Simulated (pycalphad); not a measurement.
Source of the numbers: pycalphad with the COST 507 light-alloy database (1999); pressure 1 atm. No gas phase is included, though pure Mn would boil below 2327 °C. These are 1990s assessments: newer ones move some temperatures and phases. The system is extrapolated from its subsystems; higher-order compounds may be missing. Kinetics are ignored, which matters at the lower temperatures.

Molar enthalpy of Ti-4.15Si-0.38Mn (at.%) in equilibrium (SER reference):

| T (°C) | H (kJ/mol) | phases |
|---|---|---|
| 2327 | 92.54 | liquid |
| 2207 | 87.08 | liquid |
| 2087 | 81.62 | liquid |
| 1967 | 76.16 | liquid |
| 1847 | 70.70 | liquid |
| 1727 | 65.24 | liquid |
| 1647 | 61.60 | liquid |
| 1607 | 59.78 | liquid |
| 1487 | 46.57 | bcc + liquid |
| 1367 | 38.03 | bcc + liquid |
| 1327 | 36.19 | bcc |
| 1287 | 34.88 | bcc |
| 1247 | 33.59 | bcc |
| 1127 | 29.47 | bcc + SITI3 |
| 1007 | 25.35 | bcc + SITI3 |
| 887 | 21.41 | bcc + SITI3 |
| 767 | 13.69 | hcp + SITI3 + bcc |
| 647 | 9.74 | hcp + SITI3 + bcc |
| 527 | 5.94 | hcp + SITI3 + ALPHA_TIMN |
| 407 | 2.25 | hcp + SITI3 + ALPHA_TIMN |
| 287 | -1.28 | hcp + SITI3 + ALPHA_TIMN |

Cooling from 1607 °C to 1327 °C, across the freezing range, releases 23.6 kJ/mol, or 501 J/g. The slope is 45 J/(mol K) in the liquid and 33 J/(mol K) just below the solidus, where it includes any heat of precipitation. Liquidus 1590 °C, solidus 1356 °C. Changes were sought between steps of 40 K, so a narrower field can be missed.

Database names, with the compositions (at.%) that they take in these runs: SITI3: Ti 75 Si 25; ALPHA_TIMN: Ti 50 Mn 50.
